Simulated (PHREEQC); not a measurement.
PHREEQC input (ion-association model, wateq4f.dat):

```
SOLUTION_MASTER_SPECIES
  Tma  Tma+  0  Tma  74.145  # tetramethylammonium, taken as a free cation
SOLUTION_SPECIES
  Tma+ = Tma+
    -log_k 0
    -gamma 4.0 0
  PO4-3 + 3H+ = H3PO4  # constants of phreeqc.dat
    -log_k 21.721
    -delta_h -10.1 kJ
SOLUTION 1
  temp 20
  units mmol/kgw
  pH 7 charge
  F 53
  Tma 16
  P 7.6
END
```

Output (species under 1e-08 mol/kgw left out):

```
Initial solution 1.

-----------------------------Solution composition------------------------------

	Elements           Molality       Moles

	F                 5.300e-02   5.300e-02
	P                 7.600e-03   7.600e-03
	Tma               1.600e-02   1.600e-02

----------------------------Description of solution----------------------------

                                       pH  =   2.623      Charge balance
                                       pe  =   4.000
                        Activity of water  =   0.999
                 Ionic strength (mol/kgw)  =   1.867e-02
                       Mass of water (kg)  =   1.000e+00
                 Total alkalinity (eq/kg)  =  -4.460e-02
                       Temperature (°C)  =  20.00
                  Electrical balance (eq)  =   1.509e-12
 Percent error, 100*(Cat-|An|)/(Cat+|An|)  =   0.00
                               Iterations  =   8
                                  Total H  = 1.110722e+02
                                  Total O  = 5.553662e+01

----------------------------Distribution of species----------------------------

                                               Log       Log       Log    mole V
   Species          Molality    Activity  Molality  Activity     Gamma  cm³/mol

   H+              2.667e-03   2.381e-03    -2.574    -2.623    -0.049      0.00
   H2O             5.551e+01   9.987e-01     1.744    -0.001     0.000     18.05
F             5.300e-02
   HF              3.233e-02   3.247e-02    -1.490    -1.489     0.002     (0)
   F-              1.141e-02   9.941e-03    -1.943    -2.003    -0.060     (0)
   H2F2            3.269e-03   3.283e-03    -2.486    -2.484     0.002     (0)
   HF2-            1.363e-03   1.188e-03    -2.866    -2.925    -0.060     (0)
P             7.600e-03
   H2PO4-          5.896e-03   5.187e-03    -2.229    -2.285    -0.056     (0)
   H3PO4           1.704e-03   1.711e-03    -2.769    -2.767     0.002     (0)
   HPO4-2          2.211e-07   1.315e-07    -6.655    -6.881    -0.226     (0)
Tma           1.600e-02
   Tma+            1.600e-02   1.398e-02    -1.796    -1.854    -0.059     (0)

------------------------------Saturation indices-------------------------------

  Phase               SI** log IAP   log K(293 K,   1 atm)

  H2(g)           -13.25    -16.37   -3.13  H2
  H2O(g)           -1.64     -0.00    1.64  H2O
  O2(g)           -58.42    -61.27   -2.85  O2

**For a gas, SI = log10(fugacity). Fugacity = pressure * phi / 1 atm.
  For ideal gases, phi = 1.
```

Precipitation was switched off in this run. (CH3)4N+ isn't in the database: it is added as a free cation with an ion size of 4 Å. wateq4f.dat counts part of the HF as a dimer, H2F2, which phreeqc.dat doesn't know; its constant is uncertain. H3PO4, which wateq4f.dat lacks, is added to it with the constant of phreeqc.dat. Rows of some solids may be left out of the saturation table. The pe isn't typed and stays at its default of 4, so the indices of metals, sulfur and redox gases mean little.
